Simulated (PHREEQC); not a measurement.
Make-up at 25 °C: 6.1 mmol/kgw HCl, 1.4 mmol/kgw FeCl3 and 0.19 mmol/kgw MgCl2. Closed to the air; pH follows from the charge balance.

All values are PHREEQC results (ion-association model, phreeqc.dat), not measurements.

Give the saturation index SI = log(IAP/K) of Goethite (FeOOH), Hematite (Fe2O3), before anything precipitates. Which could form?

Goethite +4.12; Hematite +10.25. Supersaturated: Goethite, Hematite. (pH 2.22.)
